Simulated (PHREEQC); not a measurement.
Consider water at 25 °C with 0.21 mol/kgw NaH2PO4, 7.9e-05 mol/kgw Na2B4O7 and 0.16 mol/kgw KCl. It is in equilibrium with CO2 at log p = 0 (atm). Otherwise closed; pH follows from the charge balance.

Equilibrium calculation in PHREEQC: ion-association model, phreeqc.dat.

Each row changes one thing in this solution. Precipitation was switched off in this run.

```csv
case,pH,ionic strength (mol/kgw),H3PO4 (mol/kgw),HPO4-2 (mol/kgw),HCO3- (mol/kgw),NaHPO4- (mol/kgw),SI of Sylvite (KCl),SI of Halite (NaCl)
as made,4.28,0.371,0.00105,0.000729,0.000399,7.29e-5,-2.84,-3.36
diluted 2-fold with water,4.28,0.185,0.000580,0.000302,0.000378,1.89e-5,-3.38,-3.91
Na2B4O7 from 7.9e-05 to 0.000395 mol/kgw,…,0.372,0.000809,0.000945,0.000517,9.47e-5,-2.84,-3.36
temperature from 25 to 35 °C,4.30,0.371,0.00111,0.000821,0.000361,8.02e-5,…,-3.37
temperature from 25 to 50 °C,4.33,0.371,0.00122,0.000966,0.000301,9.08e-5,-2.97,…
KCl from 0.16 to 0.32 mol/kgw,…,0.531,0.00106,0.000742,0.000377,6.66e-5,-2.27,-3.08
KCl from 0.16 to 0.08 mol/kgw,4.30,…,0.00104,0.000717,0.000412,7.75e-5,-3.42,-3.64
KCl from 0.16 to 0.176 mol/kgw,4.28,0.387,0.00105,0.000731,0.000396,7.21e-5,-2.76,-3.32
```

**Question.** Fill in the missing entries.

**Answer.** 
- Na2B4O7 from 7.9e-05 to 0.000395 mol/kgw, pH: 4.39
- temperature from 25 to 35 °C, SI of Sylvite (KCl): -2.90
- temperature from 25 to 50 °C, SI of Halite (NaCl): -3.39
- KCl from 0.16 to 0.32 mol/kgw, pH: 4.25
- KCl from 0.16 to 0.08 mol/kgw, ionic strength (mol/kgw): 0.291

Species that the database lacks are ignored. At this temperature some constants are extrapolated from 25 °C, and those without enthalpy data are left unchanged.
